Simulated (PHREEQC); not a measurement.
A made-up water analysis in mg/kgw, 25 °C, pH 4.04, pe 12.7:

| constituent | mg/kgw |
|---|---|
| Na | 2720 |
| K | 47.7 |
| Ca | 23.8 |
| Mg | 350 |
| Cl | 175 |
| S(6) as SO4 | 7070 |
| Al | 3.24 |
| O(0) (dissolved oxygen) | 0.545 |
| Cd | 4.38 |
| Zn | 1.94 |
| Sr | 6.98 |
| Pb | 286 |

Cl is adjusted to close the charge balance.
Valence states are taken as typed.

The numbers come from PHREEQC with the ion-association model, phreeqc.dat.

Each row changes one thing in this solution. Precipitation was switched off in this run.

```json
[
 {"case": "as made", "ionic strength (mol/kgw)": "0.186", "Na+ (mol/kgw)": "0.109", "SO4-2 (mol/kgw)": "0.0544", "NaSO4- (mol/kgw)": "0.00896", "MgSO4 (mol/kgw)": "0.00808", "Mg+2 (mol/kgw)": "0.00632", "SI of Gypsum (CaSO4:2H2O)": "-1.20", "SI of Gibbsite (Al(OH)3)": "-1.97"},
 {"case": "Sr from 6.98 to 3.49 mg/kgw", "ionic strength (mol/kgw)": "0.186", "Na+ (mol/kgw)": "0.109", "SO4-2 (mol/kgw)": "0.0544", "NaSO4- (mol/kgw)": "0.00896", "MgSO4 (mol/kgw)": "0.00808", "Mg+2 (mol/kgw)": "0.00632", "SI of Gypsum (CaSO4:2H2O)": "-1.20", "SI of Gibbsite (Al(OH)3)": "-1.97"},
 {"case": "all concentrations times 3 at the same typed pH", "ionic strength (mol/kgw)": "0.505", "Na+ (mol/kgw)": "0.309", "SO4-2 (mol/kgw)": "0.140", "NaSO4- (mol/kgw)": "0.0459", "MgSO4 (mol/kgw)": "0.0274", "Mg+2 (mol/kgw)": "0.0157", "SI of Gypsum (CaSO4:2H2O)": "-0.64", "SI of Gibbsite (Al(OH)3)": "-1.88"},
 {"case": "K from 47.7 to 23.9 mg/kgw", "ionic strength (mol/kgw)": "0.186", "Na+ (mol/kgw)": "0.109", "SO4-2 (mol/kgw)": "0.0544", "NaSO4- (mol/kgw)": "0.00897", "MgSO4 (mol/kgw)": "0.00809", "Mg+2 (mol/kgw)": "0.00631", "SI of Gypsum (CaSO4:2H2O)": "-1.20", "SI of Gibbsite (Al(OH)3)": "-1.97"}
]
```

Some of these states are supersaturated (in Anglesite, Celestite, for instance).
